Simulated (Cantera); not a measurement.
Cantera run, input and output.

```python
import numpy as np
import cantera as ct

gas = ct.Solution("gri30.yaml")
gas.TPX = 925, 1400000, {'CH2O': 0.0086, 'O2': 0.023, 'N2': 1}
reactor = ct.IdealGasConstPressureReactor(gas, energy="off", clone=False)
net = ct.ReactorNet([reactor])
net.rtol, net.atol = 1e-08, 1e-18
show = ['CH2O', 'O2', 'O', 'C2H6', 'H2O2', 'CO']
times = np.geomspace(0.0007, 2, 12)

steps = ct.SolutionArray(gas, extra=["t"])
rows = []
print(f"{'t/s':>10s}{'T/K':>9s}{'P/Pa':>11s}" + "".join(f"{s:>11s}" for s in show))
for t in times:
    while net.time < t:
        t_next = net.step()
        steps.append(gas.state, t=t_next)
    rows.append([np.interp(t, steps.t, y) for y in (steps.T, steps.P, *steps(*show).X.T)])
    print(f"{t:10.3e}{rows[-1][0]:9.1f}{rows[-1][1]:11.4g}" + "".join(f"{x:11.3e}" for x in rows[-1][2:]))
rate = np.gradient(steps.T, steps.t)
print("integrator steps:", len(steps.t))
if steps.T.max() > steps.T[0] + 200:
    print(f"time of steepest temperature rise: {steps.t[rate.argmax()]:.4e} s")
gas.TPX = 925, 1400000, {'CH2O': 0.0086, 'O2': 0.023, 'N2': 1}
gas.equilibrate("TP")
print(f"equilibrium (TP): T = {gas.T:.1f} K  " + "  ".join(f"{s} {gas[s].X[0]:.3e}" for s in show))
```

Result:

```
       t/s      T/K       P/Pa       CH2O         O2          O       C2H6       H2O2         CO
 7.000e-04    925.0    1.4e+06  8.328e-03  2.229e-02  1.607e-12  2.500e-26  6.462e-06  8.166e-06
 1.443e-03    925.0    1.4e+06  8.299e-03  2.226e-02  4.051e-12  1.105e-24  3.010e-05  3.777e-05
 2.975e-03    925.0    1.4e+06  8.138e-03  2.212e-02  1.137e-11  4.579e-23  1.475e-04  1.986e-04
 6.132e-03    925.0    1.4e+06  7.268e-03  2.144e-02  3.603e-11  1.345e-21  6.525e-04  1.064e-03
 1.264e-02    925.0    1.4e+06  3.458e-03  1.892e-02  2.184e-10  2.486e-20  1.917e-03  4.797e-03
 2.606e-02    925.0    1.4e+06  1.969e-07  1.731e-02  1.299e-08  5.899e-21  5.142e-04  7.093e-03
 5.372e-02    925.0    1.4e+06  3.839e-11  1.697e-02  9.163e-09  4.181e-22  5.433e-05  6.034e-03
 1.107e-01    925.0    1.4e+06  1.131e-11  1.674e-02  4.375e-09  1.710e-22  9.814e-06  5.550e-03
 2.283e-01    925.0    1.4e+06  4.941e-12  1.659e-02  1.987e-09  1.175e-22  2.141e-06  5.256e-03
 4.706e-01    925.0    1.4e+06  2.420e-12  1.647e-02  1.022e-09  9.880e-23  6.155e-07  5.027e-03
 9.702e-01    925.0    1.4e+06  1.325e-12  1.634e-02  7.202e-10  8.661e-23  3.124e-07  4.776e-03
 2.000e+00    925.0    1.4e+06  8.589e-13  1.615e-02  6.303e-10  6.442e-23  2.369e-07  4.391e-03
integrator steps: 1911
equilibrium (TP): T = 925.0 K  CH2O 8.814e-32  O2 1.396e-02  O 4.257e-13  C2H6 1.996e-87  H2O2 3.680e-12  CO 7.334e-14
```

Model: GRI-Mech 3.0 (53 species, 325 reactions), integrated in Cantera. The pressure lies above the range GRI-Mech 3.0 was tuned for (to about 10 atm). Below about 1000 K GRI-Mech 3.0 lacks low-temperature oxidation paths.
